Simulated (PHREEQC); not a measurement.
PHREEQC input (Pitzer model, pitzer.dat):

```
SOLUTION 1
  temp 15
  units mol/kgw
  pH 7 charge
  S(6) 0.47
  K 0.94
  Cl 0.86
  Na 0.86
END
```

Output (species under 1e-10 mol/kgw left out):

```
Initial solution 1.

-----------------------------Solution composition------------------------------

	Elements           Molality       Moles

	Cl                8.600e-01   8.600e-01
	K                 9.400e-01   9.400e-01
	Na                8.600e-01   8.600e-01
	S(6)              4.700e-01   4.700e-01

----------------------------Description of solution----------------------------

                                       pH  =   7.403      Charge balance
                                       pe  =   4.000
    Specific Conductance (µS/cm,  15°C)  = 87106
                        Density (g/cm³)  =   1.09250
                               Volume (L)  =   1.03630
                        Activity of water  =   0.957
                 Ionic strength (mol/kgw)  =   2.270e+00
                       Mass of water (kg)  =   1.000e+00
                 Total alkalinity (eq/kg)  =   2.388e-15
                       Temperature (°C)  =  15.00
                  Electrical balance (eq)  =  -2.379e-10
 Percent error, 100*(Cat-|An|)/(Cat+|An|)  =  -0.00
                               Iterations  =  11
                         Gamma iterations  =   4
                      Osmotic coefficient  =   0.78505
                         Density of water  =   0.99910
                                  Total H  = 1.110124e+02
                                  Total O  = 5.738622e+01

----------------------------Distribution of species----------------------------

                                                    MacInnes  MacInnes
                                MacInnes       Log       Log       Log    mole V
   Species          Molality    Activity  Molality  Activity     Gamma  cm³/mol

   OH-             1.813e-07   1.097e-07    -6.742    -6.960    -0.218     -0.88
   H+              5.714e-08   3.956e-08    -7.243    -7.403    -0.160      0.00
   H2O             5.551e+01   9.567e-01     1.744    -0.019     0.000     18.03
Cl            8.600e-01
   Cl-             8.600e-01   4.826e-01    -0.066    -0.316    -0.251     18.96
K             9.400e-01
   K+              9.400e-01   4.530e-01    -0.027    -0.344    -0.317     10.20
Na            8.600e-01
   Na+             8.600e-01   4.532e-01    -0.066    -0.344    -0.278     -0.17
S(6)          4.700e-01
   SO4-2           4.700e-01   2.063e-02    -0.328    -1.686    -1.358     20.54
   HSO4-           1.242e-07   5.916e-08    -6.906    -7.228    -0.322     40.61

------------------------------Saturation indices-------------------------------

  Phase               SI** log IAP   log K(288 K,   1 atm)

  Arcanite         -0.35     -2.37   -2.02  K2SO4
  Glaserite        -0.79     -4.75   -3.95  NaK3(SO4)2
  H2O(g)           -1.79     -0.02    1.77  H2O
  Halite           -2.22     -0.66    1.56  NaCl
  Mirabilite       -0.86     -2.57   -1.71  Na2SO4:10H2O
  Misenite        -48.16    -58.97  -10.81  K8H6(SO4)7
  Sylvite          -1.44     -0.66    0.78  KCl
  Thenardite       -2.12     -2.37   -0.25  Na2SO4

**For a gas, SI = log10(fugacity). Fugacity = pressure * phi / 1 atm.
  For ideal gases, phi = 1.
```

Precipitation was switched off in this run. Species that the database lacks are ignored. Rows of some solids may be left out of the saturation table. The pe isn't typed and stays at its default of 4, so the indices of metals, sulfur and redox gases mean little. Solids whose constants lack an enthalpy keep their 25 °C log K in the table.
